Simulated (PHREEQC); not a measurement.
Predominance of As at 10 °C: total As 0.005 mol/kgw, in an inert sodium salt; pH is set by adding NaOH or an inert acid, and the ionic strength runs from 0.025 to 0.15 mol/kgw over the map. No CO2 enters from the air. The second axis is pe, inside the stability field of water, with full redox equilibrium. The run lets Arsenolite, As_native precipitate or redissolve, and no other solid.  Each point names the form that holds most of the As.

Equilibrium calculation in PHREEQC: ion-association model, wateq4f.dat.

### Question
At pe = -6, how does the predominant form change with pH (grid from 7 to 13, step 1)?

### Answer
As_native (solid) at pH 7 to 9; H2AsO3- at pH 10; HAsO4-2 at pH 11; AsO4-3 at pH 12 to 13.

### Question
At pe = -7, how does the predominant form change with pH (grid from 8 to 13, step 1)?

### Answer
As_native (solid) at pH 8 to 10; H2AsO3- at pH 11; AsO4-3 at pH 12 to 13.

Phases and species missing from the database can't appear, and slow reactions may keep a real system off this map. Away from 25 °C the constants follow the database's enthalpies or fits; those with neither stay at their 25 °C values.
